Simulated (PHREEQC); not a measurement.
PHREEQC input (ion-association model, phreeqc.dat):

```
SOLUTION 1
  temp 25
  units mol/kgw
  pH 7 charge
  S(6) 0.0072
  Na 0.1572
  F 0.15
END
```

Output (species under 1e-08 mol/kgw left out):

```
Initial solution 1.

-----------------------------Solution composition------------------------------

	Elements           Molality       Moles

	F                 1.500e-01   1.500e-01
	Na                1.572e-01   1.572e-01
	S(6)              7.200e-03   7.200e-03

----------------------------Description of solution----------------------------

                                       pH  =   4.475      Charge balance
                                       pe  =   4.000
    Specific Conductance (µS/cm,  25°C)  = 12600
                        Density (g/cm³)  =   1.00419
                               Volume (L)  =   1.00296
                        Activity of water  =   0.995
                 Ionic strength (mol/kgw)  =   1.555e-01
                       Mass of water (kg)  =   1.000e+00
                 Total alkalinity (eq/kg)  =  -7.200e-03
                       Temperature (°C)  =  25.00
                  Electrical balance (eq)  =  -3.327e-10
 Percent error, 100*(Cat-|An|)/(Cat+|An|)  =  -0.00
                               Iterations  =   5
                                  Total H  = 1.110196e+02
                                  Total O  = 5.553502e+01

----------------------------Distribution of species----------------------------

                                               Log       Log       Log    mole V
   Species          Molality    Activity  Molality  Activity     Gamma  cm³/mol

   H+              4.145e-05   3.347e-05    -4.382    -4.475    -0.093      0.00
   H2O             5.551e+01   9.948e-01     1.744    -0.002     0.000     18.07
F             1.500e-01
   F-              1.343e-01   9.763e-02    -0.872    -1.010    -0.138     -0.97
   NaF             6.169e-03   6.394e-03    -2.210    -2.194     0.016      7.26
   HF              4.728e-03   4.901e-03    -2.325    -2.310     0.016     12.50
   HF2-            2.422e-03   1.836e-03    -2.616    -2.736    -0.120     22.40
Na            1.572e-01
   Na+             1.496e-01   1.138e-01    -0.825    -0.944    -0.119     -1.00
   NaF             6.169e-03   6.394e-03    -2.210    -2.194     0.016      7.26
   NaSO4-          1.392e-03   1.060e-03    -2.856    -2.975    -0.118     17.05
S(6)          7.200e-03
   SO4-2           5.800e-03   1.858e-03    -2.237    -2.731    -0.494     15.88
   NaSO4-          1.392e-03   1.060e-03    -2.856    -2.975    -0.118     17.05
   HSO4-           7.978e-06   6.046e-06    -5.098    -5.219    -0.120     40.61

------------------------------Saturation indices-------------------------------

  Phase               SI** log IAP   log K(298 K,   1 atm)

  H2(g)           -17.00    -20.10   -3.10  H2
  H2O(g)           -1.51     -0.00    1.50  H2O
  O2(g)           -49.29    -52.18   -2.89  O2

**For a gas, SI = log10(fugacity). Fugacity = pressure * phi / 1 atm.
  For ideal gases, phi = 1.
```

This is a speciation only: nothing precipitates in the calculation. Species that the database lacks are ignored. Rows of some solids may be left out of the saturation table. The pe isn't typed and stays at its default of 4, so the indices of metals, sulfur and redox gases mean little.
